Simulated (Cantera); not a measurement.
**Equilibrium for carbothermic reduction: PbO + CH4 + N2 + CO**

Feed: 1 mol PbO, 1.6 mol CH4, 0.41 mol N2, 9 mol CO, held at 0.000340 bar.

Equilibrium computed with Cantera from the NASA thermochemical tables; the gas is ideal and each condensed phase is pure. Candidate condensed phases: C, C6H6, C7H8, C8H18, H2O, Pb, PbO, PbO2, Pb3O4; 139 gas species. Rates play no part.

From 1623 K to 2273 K the condensed part is C(graphite). The main Pb-bearing gas is Pb throughout.

| T (K) | x CO | x H2 | x H | x Pb | x N2 | x HCN | x C2H2 (acetylene) | n C(graphite) |
|---|---|---|---|---|---|---|---|---|
| 1623 | 0.684 | 0.218 | 0.00175 | 0.0684 | 0.0279 | 0.000184 | 7.59e-6 | 0.597 |
| 1673 | 0.683 | 0.217 | 0.00288 | 0.0683 | 0.0279 | 0.000245 | 1.24e-5 | 0.596 |
| 1723 | 0.683 | 0.216 | 0.00460 | 0.0683 | 0.0278 | 0.000322 | 1.96e-5 | 0.595 |
| 1773 | 0.682 | 0.214 | 0.00714 | 0.0682 | 0.0277 | 0.000414 | 3.00e-5 | 0.593 |
| 1823 | 0.681 | 0.212 | 0.0108 | 0.0681 | 0.0276 | 0.000525 | 4.48e-5 | 0.591 |
| 1873 | 0.679 | 0.209 | 0.0160 | 0.0679 | 0.0275 | 0.000655 | 6.52e-5 | 0.588 |
| 1923 | 0.677 | 0.204 | 0.0231 | 0.0677 | 0.0273 | 0.000804 | 9.23e-5 | 0.585 |
| 1973 | 0.673 | 0.199 | 0.0326 | 0.0673 | 0.0271 | 0.000971 | 0.000127 | 0.581 |
| 2023 | 0.669 | 0.191 | 0.0450 | 0.0669 | 0.0268 | 0.00115 | 0.000170 | 0.577 |
| 2073 | 0.664 | 0.181 | 0.0607 | 0.0664 | 0.0265 | 0.00135 | 0.000222 | 0.571 |
| 2123 | 0.657 | 0.169 | 0.0800 | 0.0657 | 0.0261 | 0.00155 | 0.000280 | 0.566 |
| 2173 | 0.649 | 0.155 | 0.103 | 0.0649 | 0.0257 | 0.00174 | 0.000342 | 0.560 |
| 2223 | 0.640 | 0.139 | 0.129 | 0.0640 | 0.0252 | 0.00192 | 0.000403 | 0.553 |
| 2273 | 0.630 | 0.121 | 0.158 | 0.0630 | 0.0247 | 0.00207 | 0.000456 | 0.545 |
x: gas mole fraction; n: condensed amount in mol.
